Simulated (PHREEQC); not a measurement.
## Acid rinse or clean

Make-up at 20 °C: 0.001 mol HNO3 and 0.024 mol MgCl2 per kg of water. Closed to the air; pH follows from the charge balance.

Model: ion-association model, wateq4f.dat, run in PHREEQC.

Each row changes one thing in this solution. This is a speciation only: nothing precipitates in the calculation.

```
case                                  pH  SI of Brucite (Mg(OH)2)
----------------------------------  ----  -----------------------
as made                             3.08                   -13.00
HNO3 from 0.001 to 0.005 mol/kgw    2.38                   -14.40
HNO3 left out                       6.75                    -5.66
diluted 100-fold with water         5.01                   -10.83
MgCl2 from 0.024 to 0.036 mol/kgw   3.08                      [?]
MgCl2 from 0.024 to 0.0216 mol/kgw   [?]                      [?]
```

### Question
Some entries are withheld; supply them.

### Answer

- MgCl2 from 0.024 to 0.036 mol/kgw, SI of Brucite (Mg(OH)2): -12.85
- MgCl2 from 0.024 to 0.0216 mol/kgw, pH: 3.07
- MgCl2 from 0.024 to 0.0216 mol/kgw, SI of Brucite (Mg(OH)2): -13.04
